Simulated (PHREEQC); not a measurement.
2.3 g of hydrous ferric oxide (600 m²/g; 0.2 weak and 0.005 strong sites per Fe, Dzombak-Morel constants, diffuse double layer) in 1 kg of water with 0.005 mol/kgw of an inert sodium salt and 0.00017 mol NaF, 0.0023 mol SrCl2 and 0.014 mol CdCl2, at 25 °C; the pH is set by adding NaOH or the inert anion's acid. O2 is buffered at 0.21 atm. No CO2 enters from the air. Nothing may precipitate in this run.

Base run: PHREEQC, ion-association model, wateq4f.dat. Each further column changes one thing. The table gives F sorbed (%).

```json
[
 {"pH": "3", "base": "97.5", "no electrostatic term (-no_edl)": "4.6", "background salt from 0.005 to 0.0005 mol/kgw": "97.8", "oxide from 2.3 to 12 g/kgw": "99.4", "0.00057 mol/kgw BaCl2 added": "97.4"},
 {"pH": "3.5", "base": "98.3", "no electrostatic term (-no_edl)": "7.1", "background salt from 0.005 to 0.0005 mol/kgw": "98.5", "oxide from 2.3 to 12 g/kgw": "99.6", "0.00057 mol/kgw BaCl2 added": "98.2"},
 {"pH": "4.5", "base": "97.7", "no electrostatic term (-no_edl)": "9.2", "background salt from 0.005 to 0.0005 mol/kgw": "97.9", "oxide from 2.3 to 12 g/kgw": "99.5", "0.00057 mol/kgw BaCl2 added": "97.6"},
 {"pH": "5", "base": "96.3", "no electrostatic term (-no_edl)": "9.4", "background salt from 0.005 to 0.0005 mol/kgw": "96.6", "oxide from 2.3 to 12 g/kgw": "99.3", "0.00057 mol/kgw BaCl2 added": "96.2"},
 {"pH": "5.5", "base": "93.5", "no electrostatic term (-no_edl)": "9.4", "background salt from 0.005 to 0.0005 mol/kgw": "93.8", "oxide from 2.3 to 12 g/kgw": "98.8", "0.00057 mol/kgw BaCl2 added": "93.4"},
 {"pH": "6.5", "base": "80.9", "no electrostatic term (-no_edl)": "4.8", "background salt from 0.005 to 0.0005 mol/kgw": "81.6", "oxide from 2.3 to 12 g/kgw": "95.9", "0.00057 mol/kgw BaCl2 added": "80.7"},
 {"pH": "7", "base": "73.0", "no electrostatic term (-no_edl)": "1.4", "background salt from 0.005 to 0.0005 mol/kgw": "73.7", "oxide from 2.3 to 12 g/kgw": "93.0", "0.00057 mol/kgw BaCl2 added": "72.7"},
 {"pH": "7.5", "base": "57.1", "no electrostatic term (-no_edl)": "0.3", "background salt from 0.005 to 0.0005 mol/kgw": "57.8", "oxide from 2.3 to 12 g/kgw": "86.6", "0.00057 mol/kgw BaCl2 added": "56.9"},
 {"pH": "8.5", "base": "15.1", "no electrostatic term (-no_edl)": "0.0", "background salt from 0.005 to 0.0005 mol/kgw": "15.4", "oxide from 2.3 to 12 g/kgw": "49.2", "0.00057 mol/kgw BaCl2 added": "15.0"},
 {"pH": "9", "base": "5.5", "no electrostatic term (-no_edl)": "0.0", "background salt from 0.005 to 0.0005 mol/kgw": "5.7", "oxide from 2.3 to 12 g/kgw": "25.0", "0.00057 mol/kgw BaCl2 added": "5.5"},
 {"pH": "9.5", "base": "1.9", "no electrostatic term (-no_edl)": "0.0", "background salt from 0.005 to 0.0005 mol/kgw": "1.9", "oxide from 2.3 to 12 g/kgw": "10.0", "0.00057 mol/kgw BaCl2 added": "1.9"},
 {"pH": "10.5", "base": "0.2", "no electrostatic term (-no_edl)": "0.0", "background salt from 0.005 to 0.0005 mol/kgw": "0.2", "oxide from 2.3 to 12 g/kgw": "1.1", "0.00057 mol/kgw BaCl2 added": "0.2"},
 {"pH": "11", "base": "0.1", "no electrostatic term (-no_edl)": "0.0", "background salt from 0.005 to 0.0005 mol/kgw": "0.1", "oxide from 2.3 to 12 g/kgw": "0.4", "0.00057 mol/kgw BaCl2 added": "0.1"}
]
```

In at least one series the solution becomes supersaturated in solids that the run did not let form, among them Cd(OH)2, CdOHCl. The oxide is taken as insoluble; below pH 4 it would dissolve.
